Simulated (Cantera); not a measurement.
Predominance diagram of Fe at 1525 K against the partial pressures of O2 and H2O (log10, bar). Standard-state values (1 bar) from the NASA 1993 polynomials, evaluated with Cantera. Candidates: Fe(γ), FeO(s), Fe2O3(s), Fe3O4(s). Only these pure phases compete in this equilibrium. FeO: taken at fixed stoichiometry.

Which phase is stable at these pairs, and which metal-bearing vapour leads over it? (-4.3, -6); (-11.6, -7.8); (-1.8, -7.8); (-11.6, -13); (-7.9, -7.8); (0, -2.5); (-10.3, -2.5)


```json
[
 {"log p(O2)": "-4.3", "log p(H2O)": "-6", "phase": "Fe3O4(s)", "chief vapour": "FeO", "log p (bar)": "-9.9"},
 {"log p(O2)": "-11.6", "log p(H2O)": "-7.8", "phase": "FeO(s)", "chief vapour": "Fe", "log p (bar)": "-6.7"},
 {"log p(O2)": "-1.8", "log p(H2O)": "-7.8", "phase": "Fe2O3(s)", "chief vapour": "FeO", "log p (bar)": "-10.3"},
 {"log p(O2)": "-11.6", "log p(H2O)": "-13", "phase": "FeO(s)", "chief vapour": "Fe", "log p (bar)": "-6.7"},
 {"log p(O2)": "-7.9", "log p(H2O)": "-7.8", "phase": "FeO(s)", "chief vapour": "Fe", "log p (bar)": "-8.6"},
 {"log p(O2)": "0", "log p(H2O)": "-2.5", "phase": "Fe2O3(s)", "chief vapour": "Fe(OH)2", "log p (bar)": "-8.7"},
 {"log p(O2)": "-10.3", "log p(H2O)": "-2.5", "phase": "FeO(s)", "chief vapour": "Fe(OH)2", "log p (bar)": "-7.2"}
]
```
